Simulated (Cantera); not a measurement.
# Equilibrium for metals in furnace atmospheres: Fe + H2S + N2

Feed: 1 mol Fe, 0.0042 mol H2S, 61 mol N2.

Cantera equilibrium calculation (NASA polynomials, part measured and part estimated; ideal gas, pure solids and liquids). Candidate condensed phases: Fe, FeS, FeS2, S; 16 gas species. Metal and sulfide melt together well below either melting point, which pure phases cannot show. Mutual solubility and eutectic melting of coexisting phases are not modelled. FeS: taken at fixed stoichiometry. The numbers say what is thermodynamically allowed, not how fast it happens.

### Question
Map the stable condensed phases over T = 900, 925, 950, 975, 1000, 1025, 1050, 1075, 1100, 1125 °C and P in Pa = 10, 61, 370, 2200, 13000, 82000, 500000, 3000000.

### Answer
```
T in °C \ P in Pa
              10      61     370    2200   13000   82000  500000 3000000
   1125        A       A       A       A       B       B       B       B
   1100        A       A       A       A       B       B       B       B
   1075        A       A       A       A       B       B       B       B
   1050        A       A       A       B       B       B       B       B
   1025        A       A       A       B       B       B       B       B
   1000        A       A       A       B       B       B       B       B
    975        A       A       B       B       B       B       B       B
    950        A       A       B       B       B       B       B       B
    925        A       A       B       B       B       B       B       B
    900        A       B       B       B       B       B       B       B
```
A: Fe; B: Fe + FeS.
